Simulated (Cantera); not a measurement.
An isothermal, constant-pressure homogeneous reactor starts with C2H4 : O2 : N2 = 0.0028 : 0.0037 : 1 (molar parts), equivalence ratio 2.3, at 1523 K and 9.00 bar. Integrator tolerance rtol = 1e-08.

Computed with Cantera and GRI-Mech 3.0 (53 species, 325 reactions). GRI-Mech 3.0 was tuned for natural gas; its chemistry of ethylene as a main component is partial and can be far from experiment.

Task: What does this change do: temperature 1523 to 900 K?

Result: 
| quantity | before | after |
|---|---|---|
| x(C2H4) at 6.00 s | 2.93e-6 (gas-phase equilibrium <1e-12) | 0.00278 (gas-phase equilibrium 3.97e-11) |
| x(O2) at 6.00 s | <1e-12 (gas-phase equilibrium <1e-12) | 0.00368 (gas-phase equilibrium <1e-12) |
| x(CO2) at 6.00 s | 0.000951 (gas-phase equilibrium 0.000539) | <1e-12 (gas-phase equilibrium 0.00122) |
| x(HO2) at 6.00 s | <1e-12 (gas-phase equilibrium <1e-12) | <1e-12 (gas-phase equilibrium <1e-12) |
| x(CH3) at 6.00 s | 4.56e-7 (gas-phase equilibrium <1e-12) | <1e-12 (gas-phase equilibrium <1e-12) |
Below about 1000 K GRI-Mech 3.0 lacks low-temperature oxidation paths.

Task: What does this change do: temperature 1523 to 1025 K?

Result: 
| quantity | before | after |
|---|---|---|
| x(C2H4) at 6.00 s | 2.93e-6 (gas-phase equilibrium <1e-12) | 0.000501 (gas-phase equilibrium <1e-12) |
| x(O2) at 6.00 s | <1e-12 (gas-phase equilibrium <1e-12) | 5.08e-7 (gas-phase equilibrium <1e-12) |
| x(CO2) at 6.00 s | 0.000951 (gas-phase equilibrium 0.000539) | 0.000403 (gas-phase equilibrium 0.000988) |
| x(HO2) at 6.00 s | <1e-12 (gas-phase equilibrium <1e-12) | 8.30e-11 (gas-phase equilibrium <1e-12) |
| x(CH3) at 6.00 s | 4.56e-7 (gas-phase equilibrium <1e-12) | 4.77e-9 (gas-phase equilibrium <1e-12) |
